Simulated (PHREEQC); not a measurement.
0.57 g of hydrous ferric oxide (600 m²/g; 0.2 weak and 0.005 strong sites per Fe, Dzombak-Morel constants, diffuse double layer) in 1 kg of water with 0.005 mol/kgw of an inert sodium salt and 1.4e-05 mol/kgw CdCl2, at 25 °C; the pH is set by adding NaOH or the inert anion's acid. Oxygen is held at 0.21 atm. The system is closed to CO2. No solid was allowed to form.

Base run: PHREEQC, ion-association model, wateq4f.dat. Each further column changes one thing. The table gives surface charge σ (C/m²).

```
pH      base  background salt from 0.005 to 0.0005 mol/kgw  oxide from 0.57 to 2.8 g/kgw  0.005 mol/kgw CuCl2 added
----  ------  --------------------------------------------  ----------------------------  -------------------------
3      0.306                                         0.251                         0.317                      0.343
3.5    0.246                                         0.167                         0.260                      0.306
4      0.185                                         0.107                         0.196                      0.255
5      0.091                                         0.041                         0.095                      0.217
5.5    0.060                                         0.025                         0.062                      0.241
6      0.038                                         0.014                         0.039                      0.250
6.5    0.023                                         0.008                         0.023                      0.231
7.5    0.006                                         0.002                         0.006                      0.147
8      0.001                                         0.000                         0.001                        [?]
8.5   -0.003                                        -0.001                        -0.004                      0.060
9     -0.009                                        -0.003                        -0.009                        [?]
10    -0.030                                           [?]                        -0.031                      0.007
10.5  -0.050                                        -0.023                        -0.052                     -0.001
11    -0.080                                        -0.049                        -0.084                        [?]
```

Question: Fill in the missing entries.

Answer: 
- 8, 0.005 mol/kgw CuCl2 added: 0.099
- 9, 0.005 mol/kgw CuCl2 added: 0.034
- 10, background salt from 0.005 to 0.0005 mol/kgw: -0.012
- 11, 0.005 mol/kgw CuCl2 added: -0.010

The oxide is taken as insoluble; below pH 4 it would dissolve. In at least one series the solution becomes supersaturated in solids that the run did not let form, among them Cu(OH)2, Atacamite. The database's constant for dissolved Cu(OH)2 is higher than later reviews accept.
